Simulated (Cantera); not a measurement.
A perfectly stirred reactor is fed with 3.48 % C₂H₆, 20.3 % O₂, 76.2 % N₂, at 1000000 Pa; it is adiabatic with a 525 K inlet, and is followed from long to short residence time, starting on the burning branch (τ in s: 0.35, 0.12, 0.043, 0.015, 0.0055, 0.0019, 0.00068, 0.00024, 8.6e-05, 3e-05, 1.1e-05, 3.8e-06).

Computed with Cantera and GRI-Mech 3.0 (53 species, 325 reactions).

Task: Predict: blow-out, bracketed by the residence times tried; x(C₂H₆) at τ = 0.350 s; x(O₂) at τ = 0.350 s; x(CH₂CO) at τ = 0.350 s; x(O) at τ = 0.350 s; x(C₂H₆) at τ = 0.680 ms; x(O₂) at τ = 0.680 ms; x(CH₂CO) at τ = 0.680 ms; x(O) at τ = 0.680 ms; x(HCO) at τ = 0.680 ms.

Result: 
```json
{
  "blow_out_bracketed_by_the_residence_times_tried": "burning at 86.0 µs, out at 30.0 µs",
  "x(C₂H₆) at τ = 0.350 s": "9.05e-8",
  "x(O₂) at τ = 0.350 s": "0.0795",
  "x(CH₂CO) at τ = 0.350 s": "1.46e-7",
  "x(O) at τ = 0.350 s": "2.32e-5",
  "x(C₂H₆) at τ = 0.680 ms": "1.60e-5",
  "x(O₂) at τ = 0.680 ms": "0.0808",
  "x(CH₂CO) at τ = 0.680 ms": "2.88e-5",
  "x(O) at τ = 0.680 ms": "0.000262",
  "x(HCO) at τ = 0.680 ms": "1.84e-7"
}
```
